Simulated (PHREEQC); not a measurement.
PHREEQC input (ion-association model, phreeqc.dat):

```
SOLUTION 1
  temp 25
  units mol/kgw
  pH 7 charge
  Ca 0.00084
  S(-2) 0.0026
  Na 0.0052
  K 0.0062
END
```

Output:

```
Initial solution 1.

-----------------------------Solution composition------------------------------

	Elements           Molality       Moles

	Ca                8.400e-04   8.400e-04
	K                 6.200e-03   6.200e-03
	Na                5.200e-03   5.200e-03
	S(-2)             2.600e-03   2.600e-03

----------------------------Description of solution----------------------------

                                       pH  =  11.944      Charge balance
                                       pe  =   4.000
    Specific Conductance (µS/cm,  25°C)  = 2737
                        Density (g/cm³)  =   0.99765
                               Volume (L)  =   1.00301
                        Activity of water  =   1.000
                 Ionic strength (mol/kgw)  =   1.410e-02
                       Mass of water (kg)  =   1.000e+00
                 Total alkalinity (eq/kg)  =   1.308e-02
                       Temperature (°C)  =  25.00
                  Electrical balance (eq)  =  -6.931e-12
 Percent error, 100*(Cat-|An|)/(Cat+|An|)  =  -0.00
                               Iterations  =   8
                                  Total H  = 1.110248e+02
                                  Total O  = 5.551636e+01

----------------------------Distribution of species----------------------------

                                               Log       Log       Log    mole V
   Species          Molality    Activity  Molality  Activity     Gamma  cm³/mol

   OH-             1.006e-02   8.900e-03    -1.997    -2.051    -0.053     -4.01
   H+              1.260e-12   1.137e-12   -11.900   -11.944    -0.045      0.00
   H2O             5.551e+01   9.996e-01     1.744    -0.000     0.000     18.07
Ca            8.400e-04
   Ca+2            7.611e-04   4.798e-04    -3.119    -3.319    -0.200    -17.88
   CaOH+           7.892e-05   7.002e-05    -4.103    -4.155    -0.052     (0)
H(0)          1.824e-35
   H2              9.118e-36   9.148e-36   -35.040   -35.039     0.001     28.61
K             6.200e-03
   K+              6.200e-03   5.487e-03    -2.208    -2.261    -0.053      9.08
Na            5.200e-03
   Na+             5.200e-03   4.623e-03    -2.284    -2.335    -0.051     -1.35
   NaOH            4.101e-15   4.114e-15   -14.387   -14.386     0.001     (0)
O(0)          9.922e-23
   O2              4.961e-23   4.977e-23   -22.304   -22.303     0.001     30.40
S(-2)         2.600e-03
   HS-             2.261e-03   2.000e-03    -2.646    -2.699    -0.053     20.69
   S-2             3.389e-04   2.125e-04    -3.470    -3.673    -0.203     (0)
   H2S             1.981e-08   1.988e-08    -7.703    -7.702     0.001     37.16

------------------------------Saturation indices-------------------------------

  Phase               SI** log IAP   log K(298 K,   1 atm)

  H2(g)           -31.94    -35.04   -3.10  H2
  H2O(g)           -1.50     -0.00    1.50  H2O
  H2S(g)           -6.65    -14.64   -7.99  H2S
  O2(g)           -19.41    -22.30   -2.89  O2
  Sulfur           19.31     24.19    4.88  S

**For a gas, SI = log10(fugacity). Fugacity = pressure * phi / 1 atm.
  For ideal gases, phi = 1.
```

No solid was allowed to form. The database's pK near 12.9 for HS-/S-2 is now thought far too low, so its S-2 is overstated. Rows of some solids may be left out of the saturation table. The pe isn't typed and stays at its default of 4, so the indices of metals, sulfur and redox gases mean little.
